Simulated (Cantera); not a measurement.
Cantera with NASA thermochemical tables; ideal gases at 1 bar, condensed phases pure. Values are per mole of reaction as written; species without (g) are pure solids or liquids, kept so even where they would boil at 1 bar. FeO: taken at fixed stoichiometry.

Question: Between 1148 and 1948 K, where is each reaction favourable under standard conditions?
- 2 FeO + 3 C2H6(g) → H2O2(g) + 2 Fe + 2 C3H8(g)

Answer: 
- 2 FeO + 3 C2H6(g) → H2O2(g) + 2 Fe + 2 C3H8(g): ΔG° is 430 kJ at 1148 K and 419 kJ at 1948 K; it stays positive (K < 1). ΔH° is 432 kJ and ΔS° 7 J/K at 1948 K.
